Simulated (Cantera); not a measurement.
Input: 1 mol (CH3)2SiCl2, 0.016 mol C2H4, a varied amount of H2, held at 14.0 mbar.

Cantera equilibrium calculation (NASA polynomials, part measured and part estimated; ideal gas, pure solids and liquids). Candidate condensed phases: C, C6H6, C7H8, C8H18, Si, SiC; 109 gas species. The feed counts by its element totals alone. The tables' values for SiCl3 are old estimates. The numbers say what is thermodynamically allowed, not how fast it happens.

What condenses at these points (T in K, n(H2) in mol): (2148, 470); (1998, 4.3); (1998, 58); (2448, 280); (1923, 470); (2523, 58); (2373, 280)?


| T (K) | n(H2) in mol | condensed phases | Si condensed (%) |
|---|---|---|---|
| 2148 | 470 | SiC | 12.4 |
| 1998 | 4.3 | C + SiC | 92.7 |
| 1998 | 58 | C + SiC | 97.8 |
| 2448 | 280 | gas only | 0.0 |
| 1923 | 470 | C + SiC | 97.0 |
| 2523 | 58 | C | 0.0 |
| 2373 | 280 | gas only | 0.0 |
